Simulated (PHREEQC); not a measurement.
PHREEQC input (ion-association model, phreeqc.dat):

```
SOLUTION 1
  temp 20
  units mmol/kgw
  pH 7 charge
  S(-2) 12
END
```

Output (species under 1e-08 mol/kgw left out):

```
Initial solution 1.

-----------------------------Solution composition------------------------------

	Elements           Molality       Moles

	S(-2)             1.200e-02   1.200e-02

----------------------------Description of solution----------------------------

                                       pH  =   4.466      Charge balance
                                       pe  =   4.000
    Specific Conductance (µS/cm,  20°C)  = 12
                        Density (g/cm³)  =   0.99817
                               Volume (L)  =   1.00225
                        Activity of water  =   1.000
                 Ionic strength (mol/kgw)  =   3.443e-05
                       Mass of water (kg)  =   1.000e+00
                 Total alkalinity (eq/kg)  =  -8.674e-14
                       Temperature (°C)  =  20.00
                  Electrical balance (eq)  =   8.674e-14
 Percent error, 100*(Cat-|An|)/(Cat+|An|)  =   0.00
                               Iterations  =   8
                                  Total H  = 1.110364e+02
                                  Total O  = 5.550622e+01

----------------------------Distribution of species----------------------------

                                               Log       Log       Log    mole V
   Species          Molality    Activity  Molality  Activity     Gamma  cm³/mol

   H+              3.443e-05   3.420e-05    -4.463    -4.466    -0.003      0.00
   H2O             5.551e+01   9.998e-01     1.744    -0.000     0.000     18.05
S(-2)         1.200e-02
   H2S             1.197e-02   1.197e-02    -1.922    -1.922     0.000     37.14
   HS-             3.443e-05   3.420e-05    -4.463    -4.466    -0.003     20.33

------------------------------Saturation indices-------------------------------

  Phase               SI** log IAP   log K(293 K,   1 atm)

  H2(g)           -16.97    -20.06   -3.09  H2
  H2O(g)           -1.63     -0.00    1.63  H2O
  H2S(g)           -0.93     -8.93   -8.00  H2S
  O2(g)           -51.05    -53.90   -2.85  O2
  Sulfur           10.01     15.01    5.00  S

**For a gas, SI = log10(fugacity). Fugacity = pressure * phi / 1 atm.
  For ideal gases, phi = 1.
```

Precipitation was switched off in this run. Rows of some solids may be left out of the saturation table. The pe isn't typed and stays at its default of 4, so the indices of metals, sulfur and redox gases mean little.
